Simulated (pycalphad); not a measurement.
C-Si solution, phase LIQUID, at 3250 K; mixing quantities and activities refer to the pure elements in the same phase at that temperature, stable or not. Over part of the range this solution is metastable.

Source of the numbers: pycalphad with the COST 507 light-alloy database (1999); pressure 1 atm. No gas phase is included, though pure Si would boil below 3250 K. These are 1990s assessments: newer ones move some temperatures and phases.

The enthalpy of mixing at x = 0.5 is 6.41 kJ/mol.

Task: Take a regular solution with Ω = 4 ΔH(0.5). How do its activities of Si, and those of an ideal solution, compare with the assessed ones?

Result: Ω = 25.6 kJ/mol, a = x exp[Ω(1 − x)²/RT].

```json
[
 {"x(Si)": "0.02", "ideal": "0.02", "regular": "0.0498", "assessed": "0.0238", "assessed / regular": "0.48"},
 {"x(Si)": "0.05", "ideal": "0.05", "regular": "0.118", "assessed": "0.0589", "assessed / regular": "0.50"},
 {"x(Si)": "0.1", "ideal": "0.1", "regular": "0.216", "assessed": "0.116", "assessed / regular": "0.54"},
 {"x(Si)": "0.2", "ideal": "0.2", "regular": "0.367", "assessed": "0.225", "assessed / regular": "0.61"},
 {"x(Si)": "0.3", "ideal": "0.3", "regular": "0.478", "assessed": "0.328", "assessed / regular": "0.69"},
 {"x(Si)": "0.4", "ideal": "0.4", "regular": "0.563", "assessed": "0.427", "assessed / regular": "0.76"},
 {"x(Si)": "0.5", "ideal": "0.5", "regular": "0.634", "assessed": "0.523", "assessed / regular": "0.83"},
 {"x(Si)": "0.6", "ideal": "0.6", "regular": "0.698", "assessed": "0.618", "assessed / regular": "0.88"},
 {"x(Si)": "0.7", "ideal": "0.7", "regular": "0.762", "assessed": "0.712", "assessed / regular": "0.93"},
 {"x(Si)": "0.8", "ideal": "0.8", "regular": "0.831", "assessed": "0.806", "assessed / regular": "0.97"},
 {"x(Si)": "0.9", "ideal": "0.9", "regular": "0.909", "assessed": "0.902", "assessed / regular": "0.99"},
 {"x(Si)": "0.95", "ideal": "0.95", "regular": "0.952", "assessed": "0.950", "assessed / regular": "1.00"},
 {"x(Si)": "0.98", "ideal": "0.98", "regular": "0.980", "assessed": "0.980", "assessed / regular": "1.00"}
]
```
The regular model is symmetric and has no excess entropy; the assessment has an excess entropy of 1.6 J/(mol K) at x = 0.5, and ΔH = 4.10 at x = 0.2 against 4.10 kJ/mol at 0.8.
